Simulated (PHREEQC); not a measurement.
Part of a PHREEQC output (ion-association model, wateq4f.dat) (species under 1e-09 mol/kgw left out):

```
Initial solution 1.

-----------------------------Solution composition------------------------------

	Elements           Molality       Moles

	B                 1.400e-03   1.400e-03
	F                 2.456e-01   2.456e-01
	Si                3.200e-02   3.200e-02

----------------------------Description of solution----------------------------

                                       pH  =   1.263      Charge balance
                                       pe  =   4.000
                        Activity of water  =   0.998
                 Ionic strength (mol/kgw)  =   9.814e-02
                       Mass of water (kg)  =   1.000e+00
                 Total alkalinity (eq/kg)  =  -2.456e-01
                       Temperature (°C)  =  25.00
                  Electrical balance (eq)  =  -5.836e-14
 Percent error, 100*(Cat-|An|)/(Cat+|An|)  =  -0.00
                               Iterations  =  16
                                  Total H  = 1.111259e+02
                                  Total O  = 5.550623e+01

----------------------------Distribution of species----------------------------

                                               Log       Log       Log    mole V
   Species          Molality    Activity  Molality  Activity     Gamma  cm³/mol

   H+              6.614e-02   5.464e-02    -1.180    -1.263    -0.083      0.00
   H2O             5.551e+01   9.976e-01     1.744    -0.001     0.000     18.07
B             1.400e-03
   BF4-            1.386e-03   1.035e-03    -2.858    -2.985    -0.127     (0)
   BF3OH-          1.275e-05   9.512e-06    -4.895    -5.022    -0.127     (0)
   H3BO3           5.721e-07   5.852e-07    -6.242    -6.233     0.010     (0)
   BF2(OH)2-       4.354e-07   3.249e-07    -6.361    -6.488    -0.127     (0)
F             2.456e-01
   HF              3.905e-02   3.994e-02    -1.408    -1.399     0.010     (0)
   SiF6-2          3.200e-02   1.211e-02    -1.495    -1.917    -0.422     (0)
   H2F2            4.065e-03   4.158e-03    -2.391    -2.381     0.010     (0)
   BF4-            1.386e-03   1.035e-03    -2.858    -2.985    -0.127     (0)
   F-              6.389e-04   4.875e-04    -3.195    -3.312    -0.117     (0)
   HF2-            9.792e-05   7.471e-05    -4.009    -4.127    -0.117     (0)
   BF3OH-          1.275e-05   9.512e-06    -4.895    -5.022    -0.127     (0)
   BF2(OH)2-       4.354e-07   3.249e-07    -6.361    -6.488    -0.127     (0)
Si            3.200e-02
   SiF6-2          3.200e-02   1.211e-02    -1.495    -1.917    -0.422     (0)
   H4SiO4          6.478e-08   6.626e-08    -7.189    -7.179     0.010     (0)

------------------------------Saturation indices-------------------------------

  Phase               SI** log IAP   log K(298 K,   1 atm)

  Chalcedony       -3.63     -7.18   -3.55  SiO2
  Cristobalite     -3.59     -7.18   -3.59  SiO2
  H2(g)           -10.53    -13.68   -3.15  H2
  H2O(g)           -1.51     -0.00    1.51  H2O
  O2(g)           -62.14    -65.03   -2.89  O2
  Quartz           -3.20     -7.18   -3.98  SiO2
  Silicagel        -4.16     -7.18   -3.02  SiO2
  SiO2(a)          -4.46     -7.18   -2.71  SiO2

**For a gas, SI = log10(fugacity). Fugacity = pressure * phi / 1 atm.
  For ideal gases, phi = 1.
```

Task: What share of the F does its main species hold, and what mean charge does dissolved F carry?

Result: SiF6-2 holds 78 % of the F; over all its species the charge per F is -0.27.

This is a speciation only: nothing precipitates in the calculation. SiF6-2 is the database's only silicon fluoride. Real BF4- forms and hydrolyses slowly; the run takes it at equilibrium. Rows of some solids may be left out of the saturation table. The pe isn't typed and stays at its default of 4, so the indices of metals, sulfur and redox gases mean little.
